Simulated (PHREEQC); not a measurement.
PHREEQC input (ion-association model, phreeqc.dat):

```
SOLUTION 1
  temp 65
  units mmol/kgw
  pH 7 charge
  Br 2.5
  Li 2.5
END
```

Output:

```
Initial solution 1.

-----------------------------Solution composition------------------------------

	Elements           Molality       Moles

	Br                2.500e-03   2.500e-03
	Li                2.500e-03   2.500e-03

----------------------------Description of solution----------------------------

                                       pH  =   6.449      Charge balance
                                       pe  =   4.000
    Specific Conductance (µS/cm,  65°C)  = 563
                        Density (g/cm³)  =   0.98070
                               Volume (L)  =   1.01990
                        Activity of water  =   1.000
                 Ionic strength (mol/kgw)  =   2.500e-03
                       Mass of water (kg)  =   1.000e+00
                 Total alkalinity (eq/kg)  =  -1.789e-17
                       Temperature (°C)  =  65.00
                  Electrical balance (eq)  =   2.557e-17
 Percent error, 100*(Cat-|An|)/(Cat+|An|)  =   0.00
                               Iterations  =   4
                                  Total H  = 1.110124e+02
                                  Total O  = 5.550622e+01

----------------------------Distribution of species----------------------------

                                               Log       Log       Log    mole V
   Species          Molality    Activity  Molality  Activity     Gamma  cm³/mol

   H+              3.755e-07   3.553e-07    -6.425    -6.449    -0.024      0.00
   OH-             3.755e-07   3.536e-07    -6.425    -6.451    -0.026     -4.05
   H2O             5.551e+01   9.999e-01     1.744    -0.000     0.000     18.37
Br            2.500e-03
   Br-             2.500e-03   2.353e-03    -2.602    -2.628    -0.026     25.04
H(0)          1.258e-24
   H2              6.288e-25   6.292e-25   -24.201   -24.201     0.000     28.58
Li            2.500e-03
   Li+             2.500e-03   2.360e-03    -2.602    -2.627    -0.025     -2.29
O(0)          5.071e-33
   O2              2.536e-33   2.537e-33   -32.596   -32.596     0.000     32.59

------------------------------Saturation indices-------------------------------

  Phase               SI** log IAP   log K(338 K,   1 atm)

  H2(g)           -21.06    -24.20   -3.14  H2
  H2O(g)           -0.61     -0.00    0.61  H2O
  O2(g)           -29.52    -32.60   -3.08  O2

**For a gas, SI = log10(fugacity). Fugacity = pressure * phi / 1 atm.
  For ideal gases, phi = 1.
```

No solid was allowed to form. Complexes and solids missing from the database can't appear. At this temperature some constants are extrapolated from 25 °C, and those without enthalpy data are left unchanged. Rows of some solids may be left out of the saturation table. The pe isn't typed and stays at its default of 4, so the indices of metals, sulfur and redox gases mean little. Solids whose constants lack an enthalpy keep their 25 °C log K in the table.
